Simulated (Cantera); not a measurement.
Standard-state values (1 bar) from the NASA 1993 polynomials, evaluated with Cantera. Values are per mole of reaction as written; species without (g) are pure solids or liquids, kept so even where they would boil at 1 bar.

3 Cr + 3 NO(g) → O3(g) + 3 CrN

```json
[
 {"T (K)": "598", "ΔH° (kJ)": "(withheld)", "ΔS° (J/K)": "(withheld)", "ΔG° (kJ)": "(withheld)", "log10 K": "(withheld)"},
 {"T (K)": "623", "ΔH° (kJ)": "(withheld)", "ΔS° (J/K)": "(withheld)", "ΔG° (kJ)": "(withheld)", "log10 K": "(withheld)"},
 {"T (K)": "648", "ΔH° (kJ)": "-474.9", "ΔS° (J/K)": "-332.1", "ΔG° (kJ)": "-259.7", "log10 K": "20.93"},
 {"T (K)": "673", "ΔH° (kJ)": "-474.3", "ΔS° (J/K)": "-331.2", "ΔG° (kJ)": "-251.4", "log10 K": "19.51"},
 {"T (K)": "698", "ΔH° (kJ)": "-473.7", "ΔS° (J/K)": "-330.3", "ΔG° (kJ)": "-243.1", "log10 K": "18.20"},
 {"T (K)": "723", "ΔH° (kJ)": "(withheld)", "ΔS° (J/K)": "(withheld)", "ΔG° (kJ)": "(withheld)", "log10 K": "(withheld)"},
 {"T (K)": "748", "ΔH° (kJ)": "-472.5", "ΔS° (J/K)": "-328.7", "ΔG° (kJ)": "-226.7", "log10 K": "15.83"},
 {"T (K)": "773", "ΔH° (kJ)": "-471.9", "ΔS° (J/K)": "-327.9", "ΔG° (kJ)": "-218.5", "log10 K": "14.76"},
 {"T (K)": "798", "ΔH° (kJ)": "-471.4", "ΔS° (J/K)": "-327.2", "ΔG° (kJ)": "-210.3", "log10 K": "13.76"},
 {"T (K)": "823", "ΔH° (kJ)": "-470.8", "ΔS° (J/K)": "-326.5", "ΔG° (kJ)": "-202.1", "log10 K": "12.83"}
]
```

Task: Fill in the missing entries.

Result: 
- 598, ΔH° (kJ): -476.1
- 598, ΔS° (J/K): -334.0
- 598, ΔG° (kJ): -276.4
- 598, log10 K: 24.14
- 623, ΔH° (kJ): -475.5
- 623, ΔS° (J/K): -333.0
- 623, ΔG° (kJ): -268.0
- 623, log10 K: 22.47
- 723, ΔH° (kJ): -473.1
- 723, ΔS° (J/K): -329.5
- 723, ΔG° (kJ): -234.9
- 723, log10 K: 16.97
